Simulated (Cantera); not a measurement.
Cantera run:

```python
import numpy as np
import cantera as ct

gas_names = """
    C CCL CCLF3 CCL2 CCL2F2 CCL3 CCL3F CCL4 CF CF2 CF3 CF4 CH CHCL CHCLF2 CHCL2F CHCL3 CHF3 CH2 CH2CLF
    CH2CL2 CH2F2 CH3 CH3CL CH3F CH4 C2 C2CL2 C2CL4 C2CL6 C2F2 C2F4 C2H C2HCL C2HF C2H2,acetylene
    C2H2,vinylidene C2H3,vinyl C2H4 C2H5 C2H6 C3 C3H3,propargyl C3H4,allene C3H4,propyne C3H4,cyclo-
    C3H5,allyl C3H6,propylene C3H6,cyclo- C3H7,n-propyl C3H7,i-propyl C3H8 C4 C4H2 C4H4,1,3-cyclo-
    C4H6,butadiene C4H6,2-butyne C4H6,cyclo- C4H8,1-butene C4H8,cis2-buten C4H8,tr2-butene
    C4H8,isobutene C4H8,cyclo- C4H9,n-butyl C4H9,i-butyl C4H9,s-butyl C4H9,t-butyl C4H10,isobutane
    C4H10,n-butane C5 C5H6,1,3cyclo- C5H8,cyclo- C5H10,1-pentene C5H10,cyclo- C5H11,pentyl
    C5H11,t-pentyl C5H12,n-pentane C5H12,i-pentane CH3C(CH3)2CH3 C6H2 C6H5,phenyl C6H6 C6H10,cyclo-
    C6H12,1-hexene C6H12,cyclo- C6H13,n-hexyl C7H7,benzyl C7H8 C7H14,1-heptene C7H15,n-heptyl
    C7H16,n-heptane C8H8,styrene C8H10,ethylbenz C8H16,1-octene C8H17,n-octyl C8H18,isooctane
    C8H18,n-octane C9H19,n-nonyl C10H8,naphthale C10H21,n-decyl C12H9,o-bipheny C12H10,bipheny CL CLF
    CLF3 CL2 F F2 H HCL HF H2 H2F2 H3F3 H4F4 H5F5 H6F6 H7F7
""".split()
cond_names = """
    C(gr) C6H6(L) C7H8(L) C8H18(L),n-octa
""".split()


def load(file, names, dense=False):
    # The tables refer to 1 bar. Condensed volumes are neglected.
    table = {s.name: s for s in ct.Species.list_from_file(file)}
    out = []
    for n in names:
        d = dict(table[n].input_data)
        d["thermo"] = dict(d["thermo"], **{"reference-pressure": 1e5})
        if dense:
            d["equation-of-state"] = {"model": "constant-volume", "density": "1e6 g/cm^3"}
        out.append(ct.Species.from_dict(d))
    return out


gas = ct.Solution(thermo="ideal-gas", species=load("nasa_gas.yaml", gas_names))
cond = {s.name: ct.Solution(thermo="fixed-stoichiometry", species=[s], name=s.name)
        for s in load("nasa_condensed.yaml", cond_names, dense=True)}
atoms = {
    'CHF3': {'C': 1, 'H': 1, 'F': 3},
    'HCl': {'H': 1, 'CL': 1},
    'H2': {'H': 2},
}
top_T = {'C(gr)': 4500}  # K; cautious upper limits of use, not melting points


def equilibrate(T, P, feed):
    n = {}
    for name, mol in feed.items():
        for a, k in atoms[name].items():
            n[a] = n.get(a, 0.0) + k * mol
    gas.TPX = T, P, n
    mass = sum(n.values()) * gas.mean_molecular_weight
    gas.equilibrate("TP")
    valid = [c for c in cond.values() if c.min_temp <= T <= top_T.get(c.name, c.max_temp)]
    mix = ct.Mixture([(gas, mass / gas.mean_molecular_weight)] + [(c, 0.0) for c in valid])
    mix.T, mix.P = T, P
    mix.equilibrate("TP", solver="vcs", rtol=1e-11, max_steps=5000)
    return mix


results = []
T = 2673  # K
P = 1000  # Pa
for m in [0.36, 0.56, 0.89, 1.4, 2.2, 3.4, 5.4, 8.4]:
    feed = {'CHF3': 1, 'HCl': 0.016, 'H2': m}  # mol
    mix = equilibrate(T, P, feed)
    results.append((T, P, feed, dict(zip(mix.species_names, mix.species_moles))))

top = {s: max(r[3][s] / sum(r[3][g] for g in gas_names) for r in results) for s in gas_names}
cols = sorted((s for s in top if top[s] > 1e-06), key=lambda s: -top[s])[:9]
seen = [c for c in cond_names if any(r[3].get(c, 0) > 1e-12 for r in results)]
print("log10 of partial pressures in bar; condensed amounts in mol")
print(f"{'n(H2)':>10s}" + "".join(f"{s[:9]:>10s}" for s in cols + seen))
for T, P, feed, n in results:
    ng = sum(n[g] for g in gas_names)
    print(f"{feed['H2']:10.4g}" + "".join(f"{np.log10(max(n[s] / ng * P / 1e5, 1e-99)):10.3f}" for s in cols)
          + "".join(f"{n.get(c, 0):10.4g}" for c in seen))
```

Result:

```
log10 of partial pressures in bar; condensed amounts in mol
     n(H2)        HF        H2         F         H       CF2        CF C2H2,acet        CL       HCL     C(gr)
      0.36    -2.224    -7.076    -2.474    -4.828    -3.384    -3.745    -8.746    -4.262    -6.353    0.8212
      0.56    -2.144    -6.620    -2.621    -4.600    -3.679    -3.892    -8.290    -4.274    -6.136    0.8934
      0.89    -2.043    -5.366    -3.147    -3.973    -4.731    -4.418    -7.036    -4.304    -5.540     0.976
       1.4    -2.089    -3.272    -4.240    -2.926    -6.916    -5.510    -4.943    -4.575    -4.764    0.9806
       2.2    -2.197    -2.814    -4.577    -2.697    -7.592    -5.848    -4.484    -4.790    -4.750    0.9537
       3.4    -2.319    -2.599    -4.807    -2.590    -8.051    -6.078    -4.269    -4.972    -4.824    0.9107
       5.4    -2.466    -2.462    -5.022    -2.521    -8.482    -6.293    -4.132    -5.161    -4.944    0.8377
       8.4    -2.621    -2.380    -5.219    -2.480    -8.874    -6.490    -4.050    -5.342    -5.084    0.7274
```

Method: chemical equilibrium by Gibbs-energy minimisation in Cantera with the NASA 1993 tables (ideal gas, pure condensed phases).
